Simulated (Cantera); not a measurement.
A Cantera script and what it prints.

```python
import numpy as np
import cantera as ct

gas_names = """
    Fe H H2 H2S S SH S2 S8
""".split()
cond_names = """
    Fe(a) Fe(c) Fe(d) Fe(L) FeS(a) FeS(b) FeS(c) FeS(L) FeS2(s) S(cr1) S(cr2) S(L)
""".split()


def load(file, names, dense=False):
    # The tables refer to 1 bar. Condensed volumes are neglected.
    table = {s.name: s for s in ct.Species.list_from_file(file)}
    out = []
    for n in names:
        d = dict(table[n].input_data)
        d["thermo"] = dict(d["thermo"], **{"reference-pressure": 1e5})
        if dense:
            d["equation-of-state"] = {"model": "constant-volume", "density": "1e6 g/cm^3"}
        out.append(ct.Species.from_dict(d))
    return out


gas = ct.Solution(thermo="ideal-gas", species=load("nasa_gas.yaml", gas_names))
cond = {s.name: ct.Solution(thermo="fixed-stoichiometry", species=[s], name=s.name)
        for s in load("nasa_condensed.yaml", cond_names, dense=True)}
atoms = {
    'FeS': {'Fe': 1, 'S': 1},
    'H2': {'H': 2},
}
top_T = {'FeS2(s)': 1010}  # K; cautious upper limits of use, not melting points


def equilibrate(T, P, feed):
    n = {}
    for name, mol in feed.items():
        for a, k in atoms[name].items():
            n[a] = n.get(a, 0.0) + k * mol
    gas.TPX = T, P, n
    mass = sum(n.values()) * gas.mean_molecular_weight
    gas.equilibrate("TP")
    valid = [c for c in cond.values() if c.min_temp <= T <= top_T.get(c.name, c.max_temp)]
    mix = ct.Mixture([(gas, mass / gas.mean_molecular_weight)] + [(c, 0.0) for c in valid])
    mix.T, mix.P = T, P
    mix.equilibrate("TP", solver="vcs", rtol=1e-11, max_steps=5000)
    return mix


results = []
P = 39000  # Pa
for T in [948, 1048, 1148, 1248, 1348, 1448, 1548, 1648, 1748, 1848, 1948, 2048, 2148]:
    for m in [150, 180, 210, 250, 290, 340, 400, 470, 560, 660, 770]:
        feed = {'FeS': 1, 'H2': m}  # mol
        mix = equilibrate(T, P, feed)
        results.append((T, P, feed, dict(zip(mix.species_names, mix.species_moles))))

for T, P, feed, n in results:
    print(f"{T:7g} {feed['H2']:10.4g}  " + (" + ".join(c for c in cond_names if n.get(c, 0) > 1e-12) or "gas only"))
```

It prints:

```
    948        150  Fe(a) + FeS(c)
    948        180  Fe(a) + FeS(c)
    948        210  Fe(a) + FeS(c)
    948        250  Fe(a) + FeS(c)
    948        290  Fe(a) + FeS(c)
    948        340  Fe(a) + FeS(c)
    948        400  Fe(a) + FeS(c)
    948        470  Fe(a) + FeS(c)
    948        560  Fe(a) + FeS(c)
    948        660  Fe(a) + FeS(c)
    948        770  Fe(a) + FeS(c)
   1048        150  Fe(a) + FeS(c)
   1048        180  Fe(a) + FeS(c)
   1048        210  Fe(a) + FeS(c)
   1048        250  Fe(a) + FeS(c)
   1048        290  Fe(a) + FeS(c)
   1048        340  Fe(a) + FeS(c)
   1048        400  Fe(a) + FeS(c)
   1048        470  Fe(a) + FeS(c)
   1048        560  Fe(a) + FeS(c)
   1048        660  Fe(a)
   1048        770  Fe(a)
   1148        150  Fe(a) + FeS(c)
   1148        180  Fe(a) + FeS(c)
   1148        210  Fe(a) + FeS(c)
   1148        250  Fe(a) + FeS(c)
   1148        290  Fe(a) + FeS(c)
   1148        340  Fe(a)
   1148        400  Fe(a)
   1148        470  Fe(a)
   1148        560  Fe(a)
   1148        660  Fe(a)
   1148        770  Fe(a)
   1248        150  Fe(c) + FeS(c)
   1248        180  Fe(c) + FeS(c)
   1248        210  Fe(c)
   1248        250  Fe(c)
   1248        290  Fe(c)
   1248        340  Fe(c)
   1248        400  Fe(c)
   1248        470  Fe(c)
   1248        560  Fe(c)
   1248        660  Fe(c)
   1248        770  Fe(c)
   1348        150  Fe(c)
   1348        180  Fe(c)
   1348        210  Fe(c)
   1348        250  Fe(c)
   1348        290  Fe(c)
   1348        340  Fe(c)
   1348        400  Fe(c)
   1348        470  Fe(c)
   1348        560  Fe(c)
   1348        660  Fe(c)
   1348        770  Fe(c)
   1448        150  Fe(c)
   1448        180  Fe(c)
   1448        210  Fe(c)
   1448        250  Fe(c)
   1448        290  Fe(c)
   1448        340  Fe(c)
   1448        400  Fe(c)
   1448        470  Fe(c)
   1448        560  Fe(c)
   1448        660  Fe(c)
   1448        770  Fe(c)
   1548        150  Fe(c)
   1548        180  Fe(c)
   1548        210  Fe(c)
   1548        250  Fe(c)
   1548        290  Fe(c)
   1548        340  Fe(c)
   1548        400  Fe(c)
   1548        470  Fe(c)
   1548        560  Fe(c)
   1548        660  Fe(c)
   1548        770  Fe(c)
   1648        150  Fe(c)
   1648        180  Fe(c)
   1648        210  Fe(c)
   1648        250  Fe(c)
   1648        290  Fe(c)
   1648        340  Fe(c)
   1648        400  Fe(c)
   1648        470  Fe(c)
   1648        560  Fe(c)
   1648        660  Fe(c)
   1648        770  Fe(c)
   1748        150  Fe(d)
   1748        180  Fe(d)
   1748        210  Fe(d)
   1748        250  Fe(d)
   1748        290  Fe(d)
   1748        340  Fe(d)
   1748        400  Fe(d)
   1748        470  Fe(d)
   1748        560  Fe(d)
   1748        660  Fe(d)
   1748        770  Fe(d)
   1848        150  Fe(L)
   1848        180  Fe(L)
   1848        210  Fe(L)
   1848        250  Fe(L)
   1848        290  Fe(L)
   1848        340  Fe(L)
   1848        400  Fe(L)
   1848        470  Fe(L)
   1848        560  Fe(L)
   1848        660  Fe(L)
   1848        770  Fe(L)
   1948        150  Fe(L)
   1948        180  Fe(L)
   1948        210  Fe(L)
   1948        250  Fe(L)
   1948        290  Fe(L)
   1948        340  Fe(L)
   1948        400  Fe(L)
   1948        470  Fe(L)
   1948        560  Fe(L)
   1948        660  Fe(L)
   1948        770  Fe(L)
   2048        150  Fe(L)
   2048        180  Fe(L)
   2048        210  Fe(L)
   2048        250  Fe(L)
   2048        290  Fe(L)
   2048        340  Fe(L)
   2048        400  Fe(L)
   2048        470  Fe(L)
   2048        560  Fe(L)
   2048        660  gas only
   2048        770  gas only
   2148        150  Fe(L)
   2148        180  Fe(L)
   2148        210  Fe(L)
   2148        250  gas only
   2148        290  gas only
   2148        340  gas only
   2148        400  gas only
   2148        470  gas only
   2148        560  gas only
   2148        660  gas only
   2148        770  gas only
```

Cantera equilibrium calculation (NASA polynomials, part measured and part estimated; ideal gas, pure solids and liquids). Mutual solubility and eutectic melting of coexisting phases are not modelled. FeS: taken at fixed stoichiometry.
